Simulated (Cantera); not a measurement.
**Gas-phase reforming**

An isothermal, constant-pressure homogeneous reactor starts with CH4 : CO2 : N2 = 1 : 0.8 : 0.0077 (molar parts), at 1300 K and 0.780 atm.

Computed with Cantera and GRI-Mech 3.0 (53 species, 325 reactions).

| t (s) | x CH4 | x CO2 | x HCO | x H | x C2H4 | x OH |
|---|---|---|---|---|---|---|
| 1.00e-5 | 0.553 | 0.443 | <1e-12 | 4.88e-10 | <1e-12 | <1e-12 |
| 4.68e-5 | 0.553 | 0.443 | <1e-12 | 4.88e-10 | <1e-12 | <1e-12 |
| 0.000219 | 0.553 | 0.443 | <1e-12 | 4.88e-10 | 1.03e-10 | <1e-12 |
| 0.00102 | 0.553 | 0.443 | <1e-12 | 5.01e-10 | 9.84e-9 | <1e-12 |
| 0.00478 | 0.553 | 0.443 | <1e-12 | 5.47e-10 | 3.35e-7 | 1.08e-12 |
| 0.0224 | 0.553 | 0.443 | <1e-12 | 6.14e-10 | 3.28e-6 | 1.22e-12 |
| 0.105 | 0.553 | 0.443 | <1e-12 | 1.05e-9 | 4.18e-5 | 2.10e-12 |
| 0.489 | 0.550 | 0.442 | 2.59e-12 | 4.42e-9 | 0.000621 | 9.23e-12 |
| 2.29 | 0.537 | 0.438 | 2.68e-12 | 2.32e-8 | 0.00260 | 5.77e-11 |
| 10.7 | 0.480 | 0.412 | 5.11e-12 | 8.46e-8 | 0.00459 | 3.68e-10 |
| 50.0 | 0.315 | 0.277 | 7.09e-11 | 2.08e-7 | 0.0174 | 2.52e-9 |
x: mole fraction; the columns are a selection and need not sum to one.

Equilibrium at this temperature and pressure: CH4 0.0563, CO2 2.15e-5, HCO 1.28e-9, H 8.60e-7, C2H4 0.000490, OH <1e-12 (gas phase only).
